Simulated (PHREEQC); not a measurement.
Make-up at 47 °C: 0.78 mol KOH, 0.0016 mol KNO3 and 0.47 mol NaHCO3 per kg of water. Closed to the air; pH follows from the charge balance.

Computed with PHREEQC (ion-association model, wateq4f.dat).

Problem. Give the saturation index SI = log(IAP/K) of Nahcolite (NaHCO3), Natron (Na2CO3:10H2O), before anything precipitates. Which could form?

Solution. Nahcolite -4.50; Natron -2.96. All of them are undersaturated. (pH 12.61.)

Caution: at this ionic strength the ion-association model is outside its range; a Pitzer model would be the better tool where its parameters exist. At this temperature some constants are extrapolated from 25 °C, and those without enthalpy data are left unchanged.

A positive SI says that a solid can form, not how fast.
